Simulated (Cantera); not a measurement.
A closed system holds: 1 mol HMDSO, a varied amount of O2, 11 mol N2, at 0.180 bar.

Cantera equilibrium calculation (NASA polynomials, part measured and part estimated; ideal gas, pure solids and liquids). Candidate condensed phases: C, C6H6, C7H8, C8H18, H2O, Si, SiC, SiO2, Si2N2O, Si3N4; 151 gas species. The feed counts by its element totals alone. N2 is the only nitrogen source here; it is nearly inert below about 1500 K, so the nitride shown seldom forms there in practice. Mutual solubility and eutectic melting of coexisting phases are not modelled. The tables hold silica as quartz up to 1696 K and as liquid above; real silica turns to tridymite and cristobalite and melts near 1996 K. Rates play no part.

What condenses at these points (T in °C, n(O2) in mol): (1575, 2.4); (1275, 27); (1425, 0.72); (1075, 4.4); (1225, 4.4); (1175, 2.4); (1125, 0.4); (1275, 8)?


```csv
T (°C),n(O2) in mol,condensed phases,Si condensed (%)
1575,2.4,SiC + Si2N2O,86.4
1275,27,SiO2,100.0
1425,0.72,C + SiC + Si2N2O,99.6
1075,4.4,C + SiO2,100.0
1225,4.4,SiO2 + Si2N2O,100.0
1175,2.4,C + Si2N2O,100.0
1125,0.4,C + Si2N2O,100.0
1275,8,SiO2,100.0
```
